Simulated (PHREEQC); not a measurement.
Part of a PHREEQC output (ion-association model, phreeqc.dat) (species under 1e-09 mol/kgw left out):

```
Initial solution 1.

-----------------------------Solution composition------------------------------

	Elements           Molality       Moles

	C(4)              5.500e-04   5.500e-04
	K                 1.100e-03   1.100e-03
	Na                2.200e-01   2.200e-01
	Si                2.400e-05   2.400e-05

----------------------------Description of solution----------------------------

                                       pH  =  11.574      Charge balance
                                       pe  =   4.000
    Specific Conductance (µS/cm,  90°C)  = 116923
                        Density (g/cm³)  =   0.97457
                               Volume (L)  =   1.03520
                        Activity of water  =   0.993
                 Ionic strength (mol/kgw)  =   2.206e-01
                       Mass of water (kg)  =   1.000e+00
                 Total alkalinity (eq/kg)  =   2.211e-01
                       Total CO2 (mol/kg)  =   5.500e-04
                       Temperature (°C)  =  90.00
                  Electrical balance (eq)  =  -3.664e-15
 Percent error, 100*(Cat-|An|)/(Cat+|An|)  =  -0.00
                               Iterations  =  10
                                  Total H  = 1.112325e+02
                                  Total O  = 5.572793e+01

----------------------------Distribution of species----------------------------

                                               Log       Log       Log    mole V
   Species          Molality    Activity  Molality  Activity     Gamma  cm³/mol

   OH-             2.200e-01   1.466e-01    -0.658    -0.834    -0.176     -4.18
   H2O             5.551e+01   9.925e-01     1.744    -0.003     0.000     18.66
C(4)          5.500e-04
   NaCO3-          5.162e-04   3.669e-04    -3.287    -3.435    -0.148      0.34
   CO3-2           3.332e-05   8.560e-06    -4.477    -5.068    -0.590     -8.76
   HCO3-           4.374e-07   3.114e-07    -6.359    -6.507    -0.148     26.29
   NaHCO3          1.920e-08   2.020e-08    -7.717    -7.695     0.022      1.80
K             1.100e-03
   K+              1.100e-03   7.386e-04    -2.959    -3.132    -0.173     10.52
Na            2.200e-01
   Na+             2.195e-01   1.560e-01    -0.659    -0.807    -0.148      0.75
   NaCO3-          5.162e-04   3.669e-04    -3.287    -3.435    -0.148      0.34
   NaHCO3          1.920e-08   2.020e-08    -7.717    -7.695     0.022      1.80
O(0)          1.490e-06
   O2              7.448e-07   7.836e-07    -6.128    -6.106     0.022     33.54
Si            2.400e-05
   H2SiO4-2        1.313e-05   3.373e-06    -4.882    -5.472    -0.590     (0)
   H3SiO4-         1.084e-05   7.371e-06    -4.965    -5.132    -0.168     27.69
   H4SiO4          2.713e-08   2.854e-08    -7.567    -7.544     0.022     49.08

------------------------------Saturation indices-------------------------------

  Phase               SI** log IAP   log K(363 K,   1 atm)

  Chalcedony       -4.61     -7.54   -2.93  SiO2
  CO2(g)           -9.76    -11.70   -1.94  CO2
  H2(g)           -31.41    -34.53   -3.12  H2
  H2O(g)           -0.17     -0.00    0.16  H2O
  O2(g)            -2.99     -6.11   -3.11  O2
  Quartz           -4.34     -7.54   -3.19  SiO2
  SiO2(a)          -5.27     -7.54   -2.27  SiO2

**For a gas, SI = log10(fugacity). Fugacity = pressure * phi / 1 atm.
  For ideal gases, phi = 1.
```

Q: What share of the C does its main species hold, and what mean charge does dissolved C carry?

A: NaCO3- holds 94 % of the C; over all its species the charge per C is -1.06.

This is a speciation only: nothing precipitates in the calculation. Away from 25 °C the constants follow the database's enthalpies or fits; those with neither stay at their 25 °C values. Rows of some solids may be left out of the saturation table. The pe isn't typed and stays at its default of 4, so the indices of metals, sulfur and redox gases mean little. Solids whose constants lack an enthalpy keep their 25 °C log K in the table.
